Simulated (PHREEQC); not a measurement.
Part of a PHREEQC output (ion-association model, wateq4f.dat) (species under 1e-09 mol/kgw left out):

```
Initial solution 1.

-----------------------------Solution composition------------------------------

	Elements           Molality       Moles

	Ca                2.000e-02   2.000e-02
	Cl                4.009e-02   4.009e-02
	Cu(2)             4.500e-05   4.500e-05
	N(5)              4.700e-02   4.700e-02

----------------------------Description of solution----------------------------

                                       pH  =   1.413      Charge balance
                                       pe  =   4.000
                        Activity of water  =   0.997
                 Ionic strength (mol/kgw)  =   1.071e-01
                       Mass of water (kg)  =   1.000e+00
                 Total alkalinity (eq/kg)  =  -4.700e-02
                       Temperature (°C)  =  25.00
                  Electrical balance (eq)  =   5.510e-13
 Percent error, 100*(Cat-|An|)/(Cat+|An|)  =   0.00
                               Iterations  =  10
                                  Total H  = 1.110594e+02
                                  Total O  = 5.564722e+01

----------------------------Distribution of species----------------------------

                                               Log       Log       Log    mole V
   Species          Molality    Activity  Molality  Activity     Gamma  cm³/mol

   H+              4.700e-02   3.866e-02    -1.328    -1.413    -0.085      0.00
   H2O             5.551e+01   9.974e-01     1.744    -0.001     0.000     18.07
Ca            2.000e-02
   Ca+2            2.000e-02   7.664e-03    -1.699    -2.116    -0.417     (0)
Cl            4.009e-02
   Cl-             4.009e-02   3.043e-02    -1.397    -1.517    -0.120     (0)
   CuCl+           1.817e-06   1.388e-06    -5.741    -5.857    -0.117     (0)
   CuCl2           2.214e-08   2.269e-08    -7.655    -7.644     0.011     (0)
Cu(2)         4.500e-05
   Cu+2            4.316e-05   1.695e-05    -4.365    -4.771    -0.406     (0)
   CuCl+           1.817e-06   1.388e-06    -5.741    -5.857    -0.117     (0)
   CuCl2           2.214e-08   2.269e-08    -7.655    -7.644     0.011     (0)
N(5)          4.700e-02
   NO3-            4.700e-02   3.515e-02    -1.328    -1.454    -0.126     (0)

------------------------------Saturation indices-------------------------------

  Phase               SI** log IAP   log K(298 K,   1 atm)

  Atacamite       -14.16     -6.82    7.34  Cu2(OH)3Cl
  Cu(OH)2         -10.59     -1.95    8.64  Cu(OH)2
  Cu2(OH)3NO3     -16.00     -6.76    9.24  Cu2(OH)3NO3
  H2(g)           -10.83    -13.98   -3.15  H2
  H2O(g)           -1.51     -0.00    1.51  H2O
  Melanothallite  -11.53     -7.80    3.73  CuCl2
  O2(g)           -61.54    -64.43   -2.89  O2
  Portlandite     -22.09      0.71   22.80  Ca(OH)2
  Tenorite         -9.57     -1.95    7.62  CuO

**For a gas, SI = log10(fugacity). Fugacity = pressure * phi / 1 atm.
  For ideal gases, phi = 1.
```

Problem. What share of the Cu does its main species hold, and what mean charge does dissolved Cu carry?

Solution. Cu+2 holds 96 % of the Cu; over all its species the charge per Cu is 1.96.

No solid was allowed to form. Complexes and solids missing from the database can't appear. Rows of some solids may be left out of the saturation table. The pe isn't typed and stays at its default of 4, so the indices of metals, sulfur and redox gases mean little.
